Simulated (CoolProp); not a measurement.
A single-stage vapour-compression cycle with the fluid: evaporating at 274.15 K (dew point), condensing at 323.15 K (bubble point), superheat 10 K, subcooling 8 K, compressor efficiency 0.7, no pressure losses. The same conditions are run with several fluids, on thermodynamics alone (safety and materials aside).

The numbers come from the reference Helmholtz-energy equation of state of each fluid (R11: Jacobsen 1992; n-pentane: Thol 2019; ammonia: Gao 2020; trans-2-butene: Lemmon 2005; R1123: Akasaka 2020; R236EA: Rui 2013) in CoolProp.

```
fluid           cooling COP  pressure ratio  discharge temperature (K)  refrigerating effect (kJ/kg)  volumetric capacity (kJ/m³)
--------------  -----------  --------------  -------------------------  ----------------------------  ---------------------------
R11                    3.52            5.63                      363.6                           159                          395
n-pentane              3.45            6.22                      338.5                           306                          242
ammonia                3.24            4.56                      439.4                          1090                         3720
trans-2-butene         3.43            4.74                      348.6                           326                          817
R1123                  2.69            3.38                      354.8                           114                         5280
R236EA                 3.30            5.58                      334.1                           125                          678
```
